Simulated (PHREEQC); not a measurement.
Solution (25 °C): 0.0011 mol/kgw Na2SeO4, 0.3 mol/kgw H3PO4 and 0.0098 mol/kgw FeCl3. Closed to the air; pH follows from the charge balance.

Equilibrium calculation in PHREEQC: ion-association model, wateq4f.dat.

Give the saturation index SI = log(IAP/K) of Hematite (Fe2O3), Halite (NaCl), Goethite (FeOOH), Strengite (FePO4:2H2O), before anything precipitates. Which could form?

Hematite -0.78; Halite -5.98; Goethite -1.39; Strengite +1.68. Supersaturated: Strengite. (pH 1.34.)

H3PO4, which wateq4f.dat lacks, is added to it with the constant of phreeqc.dat.
